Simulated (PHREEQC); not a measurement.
0.16 mol of Pyrite (FeS2) reacts with 1 kg of water holding 0.1 mmol/kgw NaHCO3 and 0.13 mmol/kgw MgCl2 at 25 °C by the database's rate law, with log area 1.1 (m² per mol), exponents 0.67, 0.5 (O2) and -0.11 (H+). Oxygen alone is held at its pressure in air (log pO2 = -0.68). CO2 from the air is kept out. No other solid was allowed to form.

Model: ion-association model, phreeqc.dat, run in PHREEQC.

```json
[
 {"time (s)": "3000", "pH": "7.08", "dissolved Fe (mol/kgw)": "4.21e-6", "dissolved S (mol/kgw)": "8.41e-6"},
 {"time (s)": "4750", "pH": "6.88", "dissolved Fe (mol/kgw)": "6.38e-6", "dissolved S (mol/kgw)": "1.28e-5"},
 {"time (s)": "7540", "pH": "…", "dissolved Fe (mol/kgw)": "9.66e-6", "dissolved S (mol/kgw)": "1.93e-5"},
 {"time (s)": "11900", "pH": "…", "dissolved Fe (mol/kgw)": "1.45e-5", "dissolved S (mol/kgw)": "2.90e-5"},
 {"time (s)": "18900", "pH": "6.04", "dissolved Fe (mol/kgw)": "2.17e-5", "dissolved S (mol/kgw)": "4.33e-5"},
 {"time (s)": "30000", "pH": "…", "dissolved Fe (mol/kgw)": "3.17e-5", "dissolved S (mol/kgw)": "6.34e-5"},
 {"time (s)": "47500", "pH": "4.53", "dissolved Fe (mol/kgw)": "4.44e-5", "dissolved S (mol/kgw)": "8.88e-5"},
 {"time (s)": "75400", "pH": "4.15", "dissolved Fe (mol/kgw)": "6.20e-5", "dissolved S (mol/kgw)": "0.000124"},
 {"time (s)": "119000", "pH": "3.89", "dissolved Fe (mol/kgw)": "8.75e-5", "dissolved S (mol/kgw)": "0.000175"},
 {"time (s)": "189000", "pH": "…", "dissolved Fe (mol/kgw)": "0.000126", "dissolved S (mol/kgw)": "0.000252"},
 {"time (s)": "300000", "pH": "3.51", "dissolved Fe (mol/kgw)": "0.000184", "dissolved S (mol/kgw)": "0.000369"},
 {"time (s)": "475000", "pH": "…", "dissolved Fe (mol/kgw)": "0.000273", "dissolved S (mol/kgw)": "0.000545"},
 {"time (s)": "754000", "pH": "3.21", "dissolved Fe (mol/kgw)": "0.000408", "dissolved S (mol/kgw)": "0.000815"},
 {"time (s)": "1190000", "pH": "3.08", "dissolved Fe (mol/kgw)": "0.000611", "dissolved S (mol/kgw)": "0.00122"},
 {"time (s)": "1890000", "pH": "…", "dissolved Fe (mol/kgw)": "0.000927", "dissolved S (mol/kgw)": "0.00185"},
 {"time (s)": "3000000", "pH": "2.83", "dissolved Fe (mol/kgw)": "0.00141", "dissolved S (mol/kgw)": "0.00282"}
]
```

Q: Some entries are withheld; supply them.

A: 
- 7540, pH: 6.66
- 11900, pH: 6.40
- 30000, pH: 5.35
- 189000, pH: 3.68
- 475000, pH: 3.35
- 1890000, pH: 2.95

Along this series the solution becomes supersaturated in solids that the run did not let form, among them Goethite. Species that the database lacks are ignored.
